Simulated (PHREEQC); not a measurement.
PHREEQC input (ion-association model, phreeqc.dat):

```
SOLUTION 1
  temp 5
  units mol/kgw
  pH 7 charge
  S(6) 0.0018
  Cu(2) 0.0018
  N(5) 0.077
END
```

Output (species under 1e-08 mol/kgw left out):

```
Initial solution 1.

-----------------------------Solution composition------------------------------

	Elements           Molality       Moles

	Cu(2)             1.800e-03   1.800e-03
	N(5)              7.700e-02   7.700e-02
	S(6)              1.800e-03   1.800e-03

----------------------------Description of solution----------------------------

                                       pH  =   1.197      Charge balance
                                       pe  =   4.000
    Specific Conductance (µS/cm,   5°C)  = 16079
                        Density (g/cm³)  =   1.00301
                               Volume (L)  =   1.00212
                        Activity of water  =   0.997
                 Ionic strength (mol/kgw)  =   8.167e-02
                       Mass of water (kg)  =   1.000e+00
                 Total alkalinity (eq/kg)  =  -7.700e-02
                       Temperature (°C)  =   5.00
                  Electrical balance (eq)  =   5.419e-12
 Percent error, 100*(Cat-|An|)/(Cat+|An|)  =   0.00
                               Iterations  =  10
                                  Total H  = 1.110894e+02
                                  Total O  = 5.574442e+01

----------------------------Distribution of species----------------------------

                                               Log       Log       Log    mole V
   Species          Molality    Activity  Molality  Activity     Gamma  cm³/mol

   H+              7.580e-02   6.350e-02    -1.120    -1.197    -0.077      0.00
   H2O             5.551e+01   9.973e-01     1.744    -0.001     0.000     18.02
Cu(2)         1.800e-03
   Cu+2            1.769e-03   7.676e-04    -2.752    -3.115    -0.363    -26.10
   CuSO4           3.070e-05   3.128e-05    -4.513    -4.505     0.008      9.62
N(5)          7.700e-02
   NO3-            7.700e-02   5.971e-02    -1.114    -1.224    -0.110     27.01
S(6)          1.800e-03
   HSO4-           1.203e-03   9.603e-04    -2.920    -3.018    -0.098     38.40
   SO4-2           5.667e-04   2.314e-04    -3.247    -3.636    -0.389     11.08
   CuSO4           3.070e-05   3.128e-05    -4.513    -4.505     0.008      9.62

------------------------------Saturation indices-------------------------------

  Phase               SI** log IAP   log K(278 K,   1 atm)

  H2(g)           -10.42    -13.45   -3.03  H2
  H2O(g)           -2.06     -0.00    2.06  H2O
  O2(g)           -69.68    -72.40   -2.71  O2

**For a gas, SI = log10(fugacity). Fugacity = pressure * phi / 1 atm.
  For ideal gases, phi = 1.
```

Precipitation was switched off in this run. Away from 25 °C the constants follow the database's enthalpies or fits; those with neither stay at their 25 °C values. Rows of some solids may be left out of the saturation table. The pe isn't typed and stays at its default of 4, so the indices of metals, sulfur and redox gases mean little. Solids whose constants lack an enthalpy keep their 25 °C log K in the table.
